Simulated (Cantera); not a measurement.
Stirred combustor or abatement burner

A perfectly stirred reactor is fed with 5.06 % C2H4, 20.0 % O2, 74.9 % N2, equivalence ratio 0.76, at 1.00 bar; it is adiabatic with a 575 K inlet, and is followed from long to short residence time, starting on the burning branch (τ in s: 0.056, 0.025, 0.011, 0.0049, 0.0022, 0.00096, 0.00043, 0.00019, 8.3e-05, 3.7e-05).

Model: GRI-Mech 3.0 (53 species, 325 reactions), integrated in Cantera. GRI-Mech 3.0 was tuned for natural gas; its chemistry of ethylene as a main component is partial and can be far from experiment.

```json
[
 {"τ (s)": "0.056", "T (K)": "2265", "x C2H4": "1.68e-6", "x O2": "0.0482", "x HO2": "2.47e-6", "x NO": "0.00231", "x C2H6": "<1e-12", "x OH": "0.00508", "x CH2": "6.02e-8"},
 {"τ (s)": "0.025", "T (K)": "2252", "x C2H4": "3.29e-6", "x O2": "0.0491", "x HO2": "2.54e-6", "x NO": "0.00144", "x C2H6": "<1e-12", "x OH": "0.00558", "x CH2": "1.25e-7"},
 {"τ (s)": "0.011", "T (K)": "2226", "x C2H4": "6.09e-6", "x O2": "0.0502", "x HO2": "2.77e-6", "x NO": "0.000844", "x C2H6": "1.31e-12", "x OH": "0.00637", "x CH2": "2.48e-7"},
 {"τ (s)": "0.0049", "T (K)": "2186", "x C2H4": "1.07e-5", "x O2": "0.0516", "x HO2": "3.40e-6", "x NO": "0.000468", "x C2H6": "3.83e-12", "x OH": "0.00733", "x CH2": "4.58e-7"},
 {"τ (s)": "0.0022", "T (K)": "2131", "x C2H4": "1.85e-5", "x O2": "0.0534", "x HO2": "4.66e-6", "x NO": "0.000247", "x C2H6": "1.12e-11", "x OH": "0.00827", "x CH2": "8.03e-7"},
 {"τ (s)": "0.00096", "T (K)": "2062", "x C2H4": "3.36e-5", "x O2": "0.0554", "x HO2": "6.86e-6", "x NO": "0.000130", "x C2H6": "3.63e-11", "x OH": "0.00901", "x CH2": "1.41e-6"},
 {"τ (s)": "0.00043", "T (K)": "1988", "x C2H4": "6.34e-5", "x O2": "0.0578", "x HO2": "1.01e-5", "x NO": "7.51e-5", "x C2H6": "1.31e-10", "x OH": "0.00934", "x CH2": "2.45e-6"},
 {"τ (s)": "0.00019", "T (K)": "1907", "x C2H4": "0.000132", "x O2": "0.0611", "x HO2": "1.51e-5", "x NO": "4.49e-5", "x C2H6": "5.96e-10", "x OH": "0.00918", "x CH2": "4.46e-6"},
 {"τ (s)": "8.3e-5", "T (K)": "1817", "x C2H4": "0.000320", "x O2": "0.0667", "x HO2": "2.53e-5", "x NO": "2.45e-5", "x C2H6": "3.92e-9", "x OH": "0.00837", "x CH2": "8.91e-6"},
 {"τ (s)": "3.7e-5", "T (K)": "1700", "x C2H4": "0.00110", "x O2": "0.0794", "x HO2": "6.25e-5", "x NO": "9.41e-6", "x C2H6": "6.74e-8", "x OH": "0.00635", "x CH2": "2.10e-5"}
]
```
x: mole fraction; the columns are a selection and need not sum to one.
